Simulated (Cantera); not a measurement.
## Equilibrium for silicon carbide growth: CH3SiH3 + H2 + C3H8

Feed: 1 mol CH3SiH3, 2.2 mol H2, 0.026 mol C3H8.

These are equilibrium values from Cantera (NASA tables, ideal gas, pure condensed phases), not measurements of a reactor. Candidate condensed phases: C, C6H6, C7H8, C8H18, Si, SiC; 87 gas species. The feed counts by its element totals alone. Rates play no part.

Stable condensed phases:

```
T in K \ P in Pa
            100    240    560   1300   3200   7500  18000  42000 100000
   2525       A      A      A      A      B      B      C      C      C
   2425       A      A      B      B      B      B      B      B      C
   2325       A      B      B      B      B      B      B      B      B
   2225       B      B      B      B      B      B      B      B      B
   2125       B      B      B      B      B      B      B      B      B
   2025       B      B      B      B      B      B      B      B      B
   1925       B      B      B      B      B      B      B      B      B
   1825       B      B      B      B      B      B      B      B      B
   1725       B      B      B      B      B      B      B      B      B
   1625       B      B      B      B      B      B      B      B      B
```

A: C; B: C + SiC; C: SiC.
